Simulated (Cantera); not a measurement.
A perfectly stirred reactor is fed with 9.24 % CH4, 14.2 % O2, 53.4 % N2, 23.1 % H2O, equivalence ratio 1.3, at 17.0 bar; it is adiabatic with a 525 K inlet, and is followed from long to short residence time, starting on the burning branch (τ in s: 0.075, 0.035, 0.016, 0.0076, 0.0036, 0.0017, 0.00078, 0.00036, 0.00017, 7.9e-05, 3.7e-05, 1.7e-05).

Model: GRI-Mech 3.0 (53 species, 325 reactions), integrated in Cantera. The pressure lies above the range GRI-Mech 3.0 was tuned for (to about 10 atm).

x: mole fraction; the columns are a selection and need not sum to one.

| τ (s) | T (K) | x CH4 | x O2 | x H2O | x H2O2 | x CH2 | x O | x CH2CO |
|---|---|---|---|---|---|---|---|---|
| 0.075 | 1849 | 0.00231 | 0.000184 | 0.353 | 1.54e-8 | 2.72e-8 | 3.51e-8 | 1.95e-6 |
| 0.035 | 1852 | ___ | ___ | 0.356 | ___ | ___ | ___ | ___ |
| 0.016 | 1853 | 0.00433 | 0.000754 | 0.358 | 6.64e-8 | 1.02e-7 | 1.26e-7 | 9.60e-6 |
| 0.0076 | 1850 | 0.00530 | 0.00144 | 0.360 | 1.36e-7 | 1.85e-7 | 2.42e-7 | 1.90e-5 |
| 0.0036 | 1840 | 0.00620 | 0.00269 | 0.362 | 2.88e-7 | 3.17e-7 | 4.71e-7 | 3.69e-5 |
| 0.0017 | 1818 | 0.00708 | 0.00489 | 0.363 | 6.31e-7 | 5.02e-7 | 9.26e-7 | 7.09e-5 |
| 0.00078 | 1771 | 0.00850 | 0.00939 | 0.361 | 1.54e-6 | 6.71e-7 | 1.86e-6 | 0.000144 |
| 0.00036 | 525 | 0.0924 | 0.142 | 0.231 | <1e-12 | <1e-12 | <1e-12 | <1e-12 |
| 0.00017 | 525 | 0.0924 | 0.142 | 0.231 | <1e-12 | <1e-12 | <1e-12 | <1e-12 |
| 7.9e-5 | 525 | 0.0924 | 0.142 | 0.231 | <1e-12 | <1e-12 | <1e-12 | <1e-12 |
| 3.7e-5 | 525 | 0.0924 | 0.142 | 0.231 | <1e-12 | <1e-12 | <1e-12 | <1e-12 |
| 1.7e-5 | 525 | 0.0924 | 0.142 | 0.231 | <1e-12 | <1e-12 | <1e-12 | <1e-12 |

### Question
Fill in the missing entries.

### Answer

- 0.035, x CH4: 0.00328
- 0.035, x O2: 0.000372
- 0.035, x H2O2: 3.16e-8
- 0.035, x CH2: 5.30e-8
- 0.035, x O: 6.46e-8
- 0.035, x CH2CO: 4.44e-6
